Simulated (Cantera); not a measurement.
Stirred combustor or abatement burner

A perfectly stirred reactor is fed with C2H6 : O2 : N2 = 1 : 4.38 : 16.4 (molar parts), at 3.45 atm; it is adiabatic with a 775 K inlet, and is followed from long to short residence time, starting on the burning branch (τ in s: 0.18, 0.065, 0.024, 0.0089, 0.0033, 0.0012, 0.00045, 0.00017, 6.1e-05, 2.3e-05).

Computed with Cantera and GRI-Mech 3.0 (53 species, 325 reactions).

| τ (s) | T (K) | x C2H6 | x O2 | x HCN | x CH2O | x O | x CO | x H2 |
|---|---|---|---|---|---|---|---|---|
| 0.18 | 2358 | 2.48e-8 | 0.0372 | 4.66e-8 | 4.53e-8 | 0.000723 | 0.00400 | 0.00106 |
| 0.065 | 2359 | 6.76e-8 | 0.0378 | 1.03e-7 | 1.23e-7 | 0.000748 | 0.00409 | 0.00108 |
| 0.024 | 2359 | 1.79e-7 | 0.0387 | 1.83e-7 | 3.21e-7 | 0.000798 | 0.00432 | 0.00113 |
| 0.0089 | 2356 | 4.70e-7 | 0.0396 | 2.63e-7 | 8.02e-7 | 0.000898 | 0.00485 | 0.00125 |
| 0.0033 | 2343 | 1.22e-6 | 0.0406 | 3.18e-7 | 1.86e-6 | 0.00112 | 0.00604 | 0.00155 |
| 0.0012 | 2314 | 3.12e-6 | 0.0419 | 3.49e-7 | 3.99e-6 | 0.00159 | 0.00847 | 0.00216 |
| 0.00045 | 2267 | 7.53e-6 | 0.0439 | 3.83e-7 | 8.10e-6 | 0.00238 | 0.0122 | 0.00315 |
| 0.00017 | 2201 | 1.80e-5 | 0.0465 | 4.75e-7 | 1.72e-5 | 0.00346 | 0.0172 | 0.00445 |
| 6.1e-5 | 2115 | 4.70e-5 | 0.0507 | 7.13e-7 | 4.14e-5 | 0.00458 | 0.0241 | 0.00598 |
| 2.3e-5 | 2008 | 0.000141 | 0.0583 | 1.29e-6 | 0.000113 | 0.00466 | 0.0346 | 0.00750 |
x: mole fraction; the columns are a selection and need not sum to one.
